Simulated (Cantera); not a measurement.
A freely propagating, adiabatic, planar premixed flame of C2H6 : O2 : N2 = 1 : 5.15 : 19.4 (molar parts), unburnt at 325 K and 34000 Pa; mixture-averaged transport, grid criteria slope 0.08 and curve 0.16, no radiation.

Cantera simulation using GRI-Mech 3.0 (53 species, 325 reactions); the numbers are that mechanism's predictions, not measurements. Burning velocities carry a grid error of a few per cent, more on coarse grids.

Problem. What does this change do: inlet temperature 325 to 600 K?

Solution. 
```csv
quantity,before,after
laminar burning velocity,35.3 cm/s,119 cm/s
thermal thickness,1.25 mm,0.915 mm
peak x(C2H2),0.000135,0.000255
peak x(CO),0.0358,0.0434
```

Problem. What does this change do: inlet temperature 325 to 575 K?

Solution. 
| quantity | before | after |
|---|---|---|
| laminar burning velocity | 35.3 cm/s | 108 cm/s |
| thermal thickness | 1.25 mm | 0.936 mm |
| peak x(C2H2) | 0.000135 | 0.000241 |
| peak x(CO) | 0.0358 | 0.0428 |
